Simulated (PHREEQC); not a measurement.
PHREEQC input (ion-association model, wateq4f.dat):

```
SOLUTION 1
  temp 20
  units mol/kgw
  pH 7 charge
  N(5) 0.052
  Cu(2) 0.026
  B 0.078
  Cl 0.26
  C(4) 1 CO2(g) -3.4
END
```

Output (species under 1e-12 mol/kgw left out):

```
Initial solution 1.

-----------------------------Solution composition------------------------------

	Elements           Molality       Moles

	B                 7.800e-02   7.800e-02
	C(4)              1.446e-05   1.446e-05  Equilibrium with CO2(g)
	Cl                2.600e-01   2.600e-01
	Cu(2)             2.600e-02   2.600e-02
	N(5)              5.200e-02   5.200e-02

----------------------------Description of solution----------------------------

                                       pH  =   0.693      Charge balance
                                       pe  =   4.000
                        Activity of water  =   0.989
                 Ionic strength (mol/kgw)  =   3.306e-01
                       Mass of water (kg)  =   1.000e+00
                 Total alkalinity (eq/kg)  =  -2.600e-01
                       Total CO2 (mol/kg)  =   1.446e-05
                       Temperature (°C)  =  20.00
                  Electrical balance (eq)  =  -3.336e-15
 Percent error, 100*(Cat-|An|)/(Cat+|An|)  =  -0.00
                               Iterations  =  10
                                  Total H  = 1.115064e+02
                                  Total O  = 5.589625e+01

----------------------------Distribution of species----------------------------

                                               Log       Log       Log    mole V
   Species          Molality    Activity  Molality  Activity     Gamma  cm³/mol

   H+              2.600e-01   2.028e-01    -0.585    -0.693    -0.108      0.00
   H2O             5.551e+01   9.886e-01     1.744    -0.005     0.000     18.05
B             7.800e-02
   H3BO3           7.800e-02   8.417e-02    -1.108    -1.075     0.033     (0)
   H2BO3-          3.431e-10   2.176e-10    -9.465    -9.662    -0.198     (0)
C(4)          1.446e-05
   CO2             1.446e-05   1.560e-05    -4.840    -4.807     0.033     (0)
   CuHCO3+         1.375e-10   1.009e-10    -9.862    -9.996    -0.134     (0)
   HCO3-           4.399e-11   3.156e-11   -10.357   -10.501    -0.144     (0)
Cl            2.600e-01
   Cl-             2.562e-01   1.731e-01    -0.591    -0.762    -0.170     (0)
   CuCl+           3.393e-03   2.316e-03    -2.469    -2.635    -0.166     (0)
   CuCl2           1.889e-04   2.038e-04    -3.724    -3.691     0.033     (0)
   CuCl3-          1.676e-07   1.144e-07    -6.776    -6.942    -0.166     (0)
   CuCl4-2         3.505e-10   8.825e-11    -9.455   -10.054    -0.599     (0)
Cu(2)         2.600e-02
   Cu+2            2.242e-02   6.377e-03    -1.649    -2.195    -0.546     (0)
   CuCl+           3.393e-03   2.316e-03    -2.469    -2.635    -0.166     (0)
   CuCl2           1.889e-04   2.038e-04    -3.724    -3.691     0.033     (0)
   CuCl3-          1.676e-07   1.144e-07    -6.776    -6.942    -0.166     (0)
   CuOH+           4.553e-10   3.108e-10    -9.342    -9.507    -0.166     (0)
   CuCl4-2         3.505e-10   8.825e-11    -9.455   -10.054    -0.599     (0)
   CuHCO3+         1.375e-10   1.009e-10    -9.862    -9.996    -0.134     (0)
N(5)          5.200e-02
   NO3-            5.200e-02   3.390e-02    -1.284    -1.470    -0.186     (0)

------------------------------Saturation indices-------------------------------

  Phase               SI** log IAP   log K(293 K,   1 atm)

  Atacamite       -10.66     -3.09    7.57  Cu2(OH)3Cl
  Azurite         -28.96    -24.83    4.14  Cu3(OH)2(CO3)2
  CO2(g)           -3.40     -4.81   -1.41  CO2
  Cu(OH)2          -9.65     -0.82    8.83  Cu(OH)2
  Cu2(OH)3NO3     -13.25     -3.80    9.46  Cu2(OH)3NO3
  CuCO3           -12.75    -22.38   -9.63  CuCO3
  H2(g)            -9.39    -12.51   -3.13  H2
  H2O(g)           -1.65     -0.00    1.64  H2O
  Malachite       -18.22    -12.82    5.40  Cu2(OH)2CO3
  Melanothallite   -7.60     -3.72    3.88  CuCl2
  O2(g)           -66.15    -69.00   -2.85  O2
  Tenorite         -8.63     -0.81    7.81  CuO

**For a gas, SI = log10(fugacity). Fugacity = pressure * phi / 1 atm.
  For ideal gases, phi = 1.
```

No solid was allowed to form. Species that the database lacks are ignored. Rows of some solids may be left out of the saturation table. The pe isn't typed and stays at its default of 4, so the indices of metals, sulfur and redox gases mean little.
